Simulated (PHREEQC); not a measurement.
Model water analysis in mg/kgw, 55 °C, pH 6.28, pe -1.5: Na 1.64; K 0.0638; Ca 1.05; Mg 0.0436; Cl 3.75; S(6) as SO4 0.0922; Alkalinity as HCO3 1.2; Li 0.000106; Zn 0.00411; Br 0.0503; Fe(2) 0.0574; Ba 0.00471; Sr 0.00824.

Cl is adjusted to close the charge balance.
Valence states are taken as typed.

Equilibrium calculation in PHREEQC: ion-association model, phreeqc.dat.

Each row changes one thing in this solution. No solid was allowed to form.

```
case                                               CO2 (mol/kgw)  CaHCO3+ (mol/kgw)  CaSO4 (mol/kgw)  FeOH+ (mol/kgw)  CO3-2 (mol/kgw)  FeHCO3+ (mol/kgw)  SI of Siderite (FeCO3)  SI of Barite (BaSO4)
-------------------------------------------------  -------------  -----------------  ---------------  ---------------  ---------------  -----------------  ----------------------  --------------------
as made                                                  2.00e-5            8.16e-9          4.81e-9          4.50e-9          2.79e-9            1.92e-9                   -3.54                 -3.93
Ba from 0.00471 to 0.0141 mg/kgw                         2.00e-5            8.16e-9          4.81e-9          4.50e-9          2.79e-9            1.92e-9                   -3.54                 -3.45
Fe(2) from 0.0574 to 0.172 mg/kgw                        2.00e-5                ___          4.80e-9          1.35e-8          2.79e-9                ___                   -3.07                 -3.93
temperature from 55 to 90 °C at the same typed pH        2.39e-5            9.67e-9          5.78e-9          3.07e-8          2.84e-9            1.80e-9                   -3.39                   ___
pH from 6.28 to 5.78 at the same alkalinity              6.72e-5            8.67e-9          4.81e-9          1.43e-9         9.36e-10                ___                   -4.02                 -3.93
```

### Question
Some entries are withheld; supply them.

### Answer

- Fe(2) from 0.0574 to 0.172 mg/kgw, CaHCO3+ (mol/kgw): 8.14e-9
- Fe(2) from 0.0574 to 0.172 mg/kgw, FeHCO3+ (mol/kgw): 5.75e-9
- temperature from 55 to 90 °C at the same typed pH, SI of Barite (BaSO4): -4.06
- pH from 6.28 to 5.78 at the same alkalinity, FeHCO3+ (mol/kgw): 2.05e-9

Constants without temperature data keep their 25 °C values here.
